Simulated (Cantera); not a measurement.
Cantera with NASA thermochemical tables; ideal gases at 1 bar, condensed phases pure. Values are per mole of reaction as written; species without (g) are pure solids or liquids, kept so even where they would boil at 1 bar.

Between 300 and 1075 K, where is each reaction favourable under standard conditions?
- SF₆(g) + Mg ⇌ MgS + 6 F(g)
- S + MgF₂ ⇌ MgS + F₂(g)


- SF₆(g) + Mg ⇌ MgS + 6 F(g): ΔG° is 1147 kJ at 300 K and 604 kJ at 1075 K; it stays positive (K < 1). ΔH° is 1355 kJ and ΔS° 698 J/K at 1075 K.
- S + MgF₂ ⇌ MgS + F₂(g): ΔG° is 729 kJ at 300 K and 619 kJ at 1075 K; it stays positive (K < 1). ΔH° is 759 kJ and ΔS° 130 J/K at 1075 K.
